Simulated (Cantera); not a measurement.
**FeS₂ + SO₃ + H₂O (roasting and sulfation)**

Charge: 1 mol FeS₂, 3 mol SO₃, 0.35 mol H₂O.

These are equilibrium values from Cantera (NASA tables, ideal gas, pure condensed phases), not measurements of a reactor. Candidate condensed phases: Fe, FeO, Fe(OH)₂, Fe(OH)₃, FeS, FeSO₄, FeS₂, Fe₂O₃, Fe₂(SO₄)₃, Fe₃O₄, H₂O, H₂SO₄, S; 22 gas species. Metal and sulfide melt together well below either melting point, which pure phases cannot show. Mutual solubility and eutectic melting of coexisting phases are not modelled. The tables' stoichiometric FeO is somewhat more stable than real wüstite, so its field is too wide. FeO, FeS: taken at fixed stoichiometry. Kinetics and transport are ignored.

Stable condensed phases:

```
T in K \ P in Pa
            1000    2300    5400   13000   29000   68000  160000  370000  860000 2000000
   1625        A       A       A       A       A       A       A       A       B       B
   1575        A       A       A       A       A       A       A       B       B       C
   1525        A       A       A       A       A       A       A       B       C       C
   1475        A       A       A       A       A       A       B       C       C       C
   1425        A       A       A       A       A       B       C       C       C       C
   1375        A       A       A       A       C       C       C       C       C       C
   1325        A       A       A       C       C       C       C       C       C       C
   1275        A       D       C       C       C       C       C       C       C       C
   1225        D       C       C       C       C       C       C       C       C       C
   1175        C       C       C       C       C       C       C       C       C       C
```

A: FeO; B: FeO + FeS; C: FeS + Fe₃O₄; D: Fe₃O₄.
